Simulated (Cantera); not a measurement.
What does this Cantera script print?

```python
import numpy as np
import cantera as ct

gas_names = [...]  # 139 gases of nasa_gas.yaml made of C, H, N, O, Ti
cond_names = """
    C(gr) C6H6(L) C7H8(L) C8H18(L),n-octa H2O(s) H2O(L) Ti(a) Ti(b) Ti(L) TiC(s) TiC(L) TiN(s) TiN(L)
    TiO(a) TiO(b) TiO(L) TiO2(ru) TiO2(L) Ti2O3(a) Ti2O3(b) Ti2O3(L) Ti3O5(a) Ti3O5(b) Ti3O5(L) Ti4O7(s)
    Ti4O7(L)
""".split()


# ... load() reads the species with a 1 bar reference pressure and builds the phases ...
atoms = {
    'Ti(NMe2)4': {'Ti': 1, 'C': 8, 'H': 24, 'N': 4},
    'H2O': {'H': 2, 'O': 1},
    'H2': {'H': 2},
}
top_T = {'C(gr)': 4500}  # K; cautious upper limits of use, not melting points


# ... equilibrate(T, P, feed) seeds the gas with the atoms and calls Mixture.equilibrate('TP', solver="vcs", rtol=1e-11, max_steps=5000) ...
results = []
P = 1333.22  # Pa
for T in [1375, 1425, 1475, 1525, 1575, 1625, 1675, 1725, 1775, 1825, 1875, 1925, 1975]:
    for m in [0.71, 0.96, 1.3, 1.8, 2.4, 3.3, 4.5, 6.1, 8.4, 11, 15, 21, 29]:
        feed = {'Ti(NMe2)4': 1, 'H2O': m, 'H2': 6.3}  # mol
        mix = equilibrate(T, P, feed)
        results.append((T, P, feed, dict(zip(mix.species_names, mix.species_moles))))

for T, P, feed, n in results:
    print(f"{T:7g} {feed['H2O']:10.4g}  " + (" + ".join(c for c in cond_names if n.get(c, 0) > 1e-12) or "gas only"))
```

Output:

```
   1375       0.71  C(gr) + TiN(s)
   1375       0.96  C(gr) + TiC(s) + TiN(s)
   1375        1.3  C(gr) + TiC(s) + TiN(s)
   1375        1.8  C(gr) + TiC(s) + TiN(s)
   1375        2.4  C(gr) + TiC(s) + TiN(s)
   1375        3.3  C(gr) + TiC(s) + TiN(s)
   1375        4.5  C(gr) + TiC(s)
   1375        6.1  C(gr) + TiC(s)
   1375        8.4  TiN(s) + Ti3O5(b)
   1375         11  TiO2(ru)
   1375         15  TiO2(ru)
   1375         21  TiO2(ru)
   1375         29  TiO2(ru)
   1425       0.71  C(gr) + TiC(s)
   1425       0.96  C(gr) + TiC(s)
   1425        1.3  C(gr) + TiC(s)
   1425        1.8  C(gr) + TiC(s)
   1425        2.4  C(gr) + TiC(s)
   1425        3.3  C(gr) + TiC(s)
   1425        4.5  C(gr) + TiC(s)
   1425        6.1  C(gr) + TiC(s)
   1425        8.4  TiN(s) + Ti2O3(b)
   1425         11  TiO2(ru)
   1425         15  TiO2(ru)
   1425         21  TiO2(ru)
   1425         29  TiO2(ru)
   1475       0.71  C(gr) + TiC(s)
   1475       0.96  C(gr) + TiC(s)
   1475        1.3  C(gr) + TiC(s)
   1475        1.8  C(gr) + TiC(s)
   1475        2.4  C(gr) + TiC(s)
   1475        3.3  C(gr) + TiC(s)
   1475        4.5  C(gr) + TiC(s)
   1475        6.1  C(gr) + TiC(s)
   1475        8.4  TiN(s) + Ti2O3(b)
   1475         11  TiO2(ru)
   1475         15  TiO2(ru)
   1475         21  TiO2(ru)
   1475         29  TiO2(ru)
   1525       0.71  C(gr) + TiC(s)
   1525       0.96  C(gr) + TiC(s)
   1525        1.3  C(gr) + TiC(s)
   1525        1.8  C(gr) + TiC(s)
   1525        2.4  C(gr) + TiC(s)
   1525        3.3  C(gr) + TiC(s)
   1525        4.5  C(gr) + TiC(s)
   1525        6.1  C(gr) + TiC(s)
   1525        8.4  TiN(s) + Ti2O3(b)
   1525         11  TiO2(ru)
   1525         15  TiO2(ru)
   1525         21  TiO2(ru)
   1525         29  TiO2(ru)
   1575       0.71  C(gr) + TiC(s)
   1575       0.96  C(gr) + TiC(s)
   1575        1.3  C(gr) + TiC(s)
   1575        1.8  C(gr) + TiC(s)
   1575        2.4  C(gr) + TiC(s)
   1575        3.3  C(gr) + TiC(s)
   1575        4.5  C(gr) + TiC(s)
   1575        6.1  C(gr) + TiC(s)
   1575        8.4  TiN(s) + Ti2O3(b)
   1575         11  TiO2(ru)
   1575         15  TiO2(ru)
   1575         21  TiO2(ru)
   1575         29  TiO2(ru)
   1625       0.71  C(gr) + TiC(s)
   1625       0.96  C(gr) + TiC(s)
   1625        1.3  C(gr) + TiC(s)
   1625        1.8  C(gr) + TiC(s)
   1625        2.4  C(gr) + TiC(s)
   1625        3.3  C(gr) + TiC(s)
   1625        4.5  C(gr) + TiC(s)
   1625        6.1  C(gr) + TiC(s)
   1625        8.4  TiN(s) + Ti2O3(b)
   1625         11  TiO2(ru) + Ti4O7(s)
   1625         15  TiO2(ru)
   1625         21  TiO2(ru)
   1625         29  TiO2(ru)
   1675       0.71  C(gr) + TiC(s)
   1675       0.96  C(gr) + TiC(s)
   1675        1.3  C(gr) + TiC(s)
   1675        1.8  C(gr) + TiC(s)
   1675        2.4  C(gr) + TiC(s)
   1675        3.3  C(gr) + TiC(s)
   1675        4.5  C(gr) + TiC(s)
   1675        6.1  C(gr) + TiC(s)
   1675        8.4  TiN(s) + Ti2O3(b)
   1675         11  Ti4O7(s)
   1675         15  TiO2(ru)
   1675         21  TiO2(ru)
   1675         29  TiO2(ru)
   1725       0.71  C(gr) + TiC(s)
   1725       0.96  C(gr) + TiC(s)
   1725        1.3  C(gr) + TiC(s)
   1725        1.8  C(gr) + TiC(s)
   1725        2.4  C(gr) + TiC(s)
   1725        3.3  C(gr) + TiC(s)
   1725        4.5  C(gr) + TiC(s)
   1725        6.1  C(gr) + TiC(s)
   1725        8.4  TiN(s) + Ti2O3(b)
   1725         11  Ti4O7(s)
   1725         15  TiO2(ru)
   1725         21  TiO2(ru)
   1725         29  TiO2(ru)
   1775       0.71  C(gr) + TiC(s)
   1775       0.96  C(gr) + TiC(s)
   1775        1.3  C(gr) + TiC(s)
   1775        1.8  C(gr) + TiC(s)
   1775        2.4  C(gr) + TiC(s)
   1775        3.3  C(gr) + TiC(s)
   1775        4.5  C(gr) + TiC(s)
   1775        6.1  C(gr) + TiC(s)
   1775        8.4  TiN(s) + Ti2O3(b)
   1775         11  Ti4O7(s)
   1775         15  TiO2(ru)
   1775         21  TiO2(ru)
   1775         29  TiO2(ru)
   1825       0.71  C(gr) + TiC(s)
   1825       0.96  C(gr) + TiC(s)
   1825        1.3  C(gr) + TiC(s)
   1825        1.8  C(gr) + TiC(s)
   1825        2.4  C(gr) + TiC(s)
   1825        3.3  C(gr) + TiC(s)
   1825        4.5  C(gr) + TiC(s)
   1825        6.1  C(gr) + TiC(s)
   1825        8.4  TiN(s) + Ti2O3(b)
   1825         11  Ti3O5(b)
   1825         15  TiO2(ru)
   1825         21  TiO2(ru)
   1825         29  TiO2(ru)
   1875       0.71  C(gr) + TiC(s)
   1875       0.96  C(gr) + TiC(s)
   1875        1.3  C(gr) + TiC(s)
   1875        1.8  C(gr) + TiC(s)
   1875        2.4  C(gr) + TiC(s)
   1875        3.3  C(gr) + TiC(s)
   1875        4.5  C(gr) + TiC(s)
   1875        6.1  C(gr) + TiC(s)
   1875        8.4  TiN(s) + Ti2O3(b)
   1875         11  Ti3O5(b)
   1875         15  TiO2(ru)
   1875         21  TiO2(ru)
   1875         29  TiO2(ru)
   1925       0.71  C(gr) + TiC(s)
   1925       0.96  C(gr) + TiC(s)
   1925        1.3  C(gr) + TiC(s)
   1925        1.8  C(gr) + TiC(s)
   1925        2.4  C(gr) + TiC(s)
   1925        3.3  C(gr) + TiC(s)
   1925        4.5  C(gr) + TiC(s)
   1925        6.1  C(gr) + TiC(s)
   1925        8.4  TiN(s) + Ti2O3(b)
   1925         11  Ti3O5(b)
   1925         15  Ti4O7(s)
   1925         21  TiO2(ru)
   1925         29  TiO2(ru)
   1975       0.71  C(gr) + TiC(s)
   1975       0.96  C(gr) + TiC(s)
   1975        1.3  C(gr) + TiC(s)
   1975        1.8  C(gr) + TiC(s)
   1975        2.4  C(gr) + TiC(s)
   1975        3.3  C(gr) + TiC(s)
   1975        4.5  C(gr) + TiC(s)
   1975        6.1  C(gr) + TiC(s)
   1975        8.4  TiN(s) + Ti2O3(b)
   1975         11  Ti3O5(b)
   1975         15  Ti4O7(L)
   1975         21  TiO2(ru)
   1975         29  TiO2(ru)
```

These are equilibrium values from Cantera (NASA tables, ideal gas, pure condensed phases), not measurements of a reactor. The feed counts by its element totals alone. Mutual solubility and eutectic melting of coexisting phases are not modelled. TiN, TiC: taken at fixed stoichiometry. Condensed phases not in the tables: Magnéli phases beyond Ti4O7, solid solutions among these carbides, nitrides and lower oxides.
